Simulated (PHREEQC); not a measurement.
Solution (25 °C): 0.034 mol/kgw SrCl2 and 0.017 mol/kgw Na2SO4. Closed to the air; pH follows from the charge balance.

Equilibrium calculation in PHREEQC: ion-association model, phreeqc.dat.

| quantity | before | after |
|---|---|---|
| ionic strength (mol/kgw) | 0.126 | 0.0804 |
| SO4-2 (mol/kgw) | 0.00989 | 0.0147 |
| NaSO4- (mol/kgw) | 0.000570 | 0.000970 |
| HSO4- (mol/kgw) | 4.00e-8 | 5.93e-8 |

Task: Name the change that produced these shifts.
(A) SrCl2 left out
(B) SrCl2 replaced by KCl at the same molality
(C) Na2SO4 from 0.017 to 0.0017 mol/kgw
(D) Na2SO4 from 0.017 to 0.17 mol/kgw
(E) Na2SO4 from 0.017 to 0.0034 mol/kgw

Result: B, SrCl2 replaced by KCl at the same molality

Precipitation was switched off in this run. Some of these states are supersaturated (in Celestite, for instance).
